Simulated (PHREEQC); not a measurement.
Consider water at 69 °C with 16 mmol/kgw NH4HF2, 0.31 mmol/kgw (NH4)2SiF6 and 110 mmol/kgw H3PO4. It is in equilibrium with CO2 at log p = -2 (atm). Otherwise closed; pH follows from the charge balance.

Equilibrium calculation in PHREEQC: ion-association model, phreeqc.dat.

This is a speciation only: nothing precipitates in the calculation.

Estimate the pH, specific conductance.

pH 1.87; specific conductance 14700 µS/cm.

In which forms is P present?

H3PO4 72 %, H2PO4- 28 % of the P.

Species that the database lacks are ignored. Constants without temperature data keep their 25 °C values here. SiF6-2 is the database's only silicon fluoride.
